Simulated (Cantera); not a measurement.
Mixture: 6.37 % C2H4, 19.7 % O2, 73.9 % N2, at 683 Torr, adiabatic and at constant volume. Ignition delay is the time to a rise of 400 K.

Cantera simulation using GRI-Mech 3.0 (53 species, 325 reactions); the numbers are that mechanism's predictions, not measurements. GRI-Mech 3.0 was tuned for natural gas; its chemistry of ethylene as a main component is partial and can be far from experiment.

Predict: delay at 1025 K; delay at 1100 K; delay at 1175 K; delay at 1250 K; delay at 1325 K; delay at 1400 K; apparent activation energy between 1250 and 1400 K.

delay at 1025 K: 96.6 ms
delay at 1100 K: 6.43 ms
delay at 1175 K: 0.730 ms
delay at 1250 K: 0.181 ms
delay at 1325 K: 88.0 µs
delay at 1400 K: 54.2 µs
apparent activation energy between 1250 and 1400 K: 120 kJ/mol
